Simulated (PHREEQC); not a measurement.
0.017 g of hydrous ferric oxide (600 m²/g; 0.2 weak and 0.005 strong sites per Fe, Dzombak-Morel constants, diffuse double layer) in 1 kg of water with 0.05 mol/kgw of an inert sodium salt and 4.9e-08 mol/kgw CdCl2, at 25 °C; the pH is set by adding NaOH or the inert anion's acid. Oxygen alone is held at its pressure in air (log pO2 = -0.68). The system is closed to CO2. Nothing may precipitate in this run.

Equilibrium calculation in PHREEQC: ion-association model, wateq4f.dat.

| pH | Cd sorbed (%) | surface charge σ (C/m²) | surface potential ψ (mV) |
|---|---|---|---|
| 3 | 0.0 | 0.357 | 169 |
| 3.5 | 0.0 | 0.335 | 166 |
| 4 | 0.0 | 0.294 | 160 |
| 4.5 | 0.0 | 0.238 | 149 |
| 5 | 0.0 | 0.181 | 135 |
| 5.5 | 0.2 | 0.130 | 118 |
| 6 | 1.8 | 0.089 | 99 |
| 6.5 | 12.4 | 0.058 | 78 |
| 7 | 52.4 | 0.034 | 56 |
| 7.5 | 89.9 | 0.017 | 31 |
| 8 | 98.7 | 0.003 | 6 |
| 8.5 | 99.8 | -0.010 | -20 |
| 9 | 100.0 | -0.026 | -45 |

The oxide is taken as insoluble; below pH 4 it would dissolve.
